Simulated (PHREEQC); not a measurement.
PHREEQC input (ion-association model, phreeqc.dat):

```
SOLUTION 1
  temp 25
  units mol/kgw
  pH 7 charge
  Br 0.044
  Li 0.044
END
```

Output (species under 1e-12 mol/kgw left out):

```
Initial solution 1.

-----------------------------Solution composition------------------------------

	Elements           Molality       Moles

	Br                4.400e-02   4.400e-02
	Li                4.400e-02   4.400e-02

----------------------------Description of solution----------------------------

                                       pH  =   6.988      Charge balance
                                       pe  =   4.000
    Specific Conductance (µS/cm,  25°C)  = 4402
                        Density (g/cm³)  =   0.99982
                               Volume (L)  =   1.00400
                        Activity of water  =   0.999
                 Ionic strength (mol/kgw)  =   4.400e-02
                       Mass of water (kg)  =   1.000e+00
                 Total alkalinity (eq/kg)  =   9.993e-19
                       Temperature (°C)  =  25.00
                  Electrical balance (eq)  =  -6.919e-16
 Percent error, 100*(Cat-|An|)/(Cat+|An|)  =  -0.00
                               Iterations  =   4
                                  Total H  = 1.110124e+02
                                  Total O  = 5.550622e+01

----------------------------Distribution of species----------------------------

                                               Log       Log       Log    mole V
   Species          Molality    Activity  Molality  Activity     Gamma  cm³/mol

   OH-             1.198e-07   9.822e-08    -6.922    -7.008    -0.086     -3.89
   H+              1.198e-07   1.029e-07    -6.922    -6.988    -0.066      0.00
   H2O             5.551e+01   9.985e-01     1.744    -0.001     0.000     18.07
Br            4.400e-02
   Br-             4.400e-02   3.588e-02    -1.357    -1.445    -0.089     24.72
Li            4.400e-02
   Li+             4.400e-02   3.696e-02    -1.357    -1.432    -0.076     -1.24

------------------------------Saturation indices-------------------------------

  Phase               SI** log IAP   log K(298 K,   1 atm)

  H2(g)           -22.02    -25.13   -3.10  H2
  H2O(g)           -1.50     -0.00    1.50  H2O
  O2(g)           -39.24    -42.13   -2.89  O2

**For a gas, SI = log10(fugacity). Fugacity = pressure * phi / 1 atm.
  For ideal gases, phi = 1.
```

This is a speciation only: nothing precipitates in the calculation. Rows of some solids may be left out of the saturation table. The pe isn't typed and stays at its default of 4, so the indices of metals, sulfur and redox gases mean little.
